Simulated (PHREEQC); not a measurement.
PHREEQC input (ion-association model, wateq4f.dat):

```
SOLUTION 1
  temp 40
  units mmol/kgw
  pH 7 charge
  Cl 30
  Ba 15.3
  N(5) 0.6
END
```

Output (species under 1e-12 mol/kgw left out):

```
Initial solution 1.

-----------------------------Solution composition------------------------------

	Elements           Molality       Moles

	Ba                1.530e-02   1.530e-02
	Cl                3.000e-02   3.000e-02
	N(5)              6.000e-04   6.000e-04

----------------------------Description of solution----------------------------

                                       pH  =   6.759      Charge balance
                                       pe  =   4.000
                        Activity of water  =   0.999
                 Ionic strength (mol/kgw)  =   4.590e-02
                       Mass of water (kg)  =   1.000e+00
                 Total alkalinity (eq/kg)  =   4.341e-18
                       Temperature (°C)  =  40.00
                  Electrical balance (eq)  =  -2.053e-17
 Percent error, 100*(Cat-|An|)/(Cat+|An|)  =  -0.00
                               Iterations  =   4
                                  Total H  = 1.110124e+02
                                  Total O  = 5.550802e+01

----------------------------Distribution of species----------------------------

                                               Log       Log       Log    mole V
   Species          Molality    Activity  Molality  Activity     Gamma  cm³/mol

   H+              2.039e-07   1.741e-07    -6.691    -6.759    -0.069      0.00
   OH-             2.022e-07   1.644e-07    -6.694    -6.784    -0.090     (0)
   H2O             5.551e+01   9.992e-01     1.744    -0.000     0.000     18.16
Ba            1.530e-02
   Ba+2            1.530e-02   7.130e-03    -1.815    -2.147    -0.332     (0)
   BaOH+           1.678e-09   1.387e-09    -8.775    -8.858    -0.083     (0)
Cl            3.000e-02
   Cl-             3.000e-02   2.443e-02    -1.523    -1.612    -0.089     (0)
N(5)          6.000e-04
   NO3-            6.000e-04   4.848e-04    -3.222    -3.314    -0.093     (0)

------------------------------Saturation indices-------------------------------

  Phase               SI** log IAP   log K(313 K,   1 atm)

  H2(g)           -21.52    -24.73   -3.21  H2
  H2O(g)           -1.14     -0.00    1.14  H2O
  O2(g)           -35.33    -38.31   -2.98  O2

**For a gas, SI = log10(fugacity). Fugacity = pressure * phi / 1 atm.
  For ideal gases, phi = 1.
```

This is a speciation only: nothing precipitates in the calculation. At this temperature some constants are extrapolated from 25 °C, and those without enthalpy data are left unchanged. Rows of some solids may be left out of the saturation table. The pe isn't typed and stays at its default of 4, so the indices of metals, sulfur and redox gases mean little. Solids whose constants lack an enthalpy keep their 25 °C log K in the table.
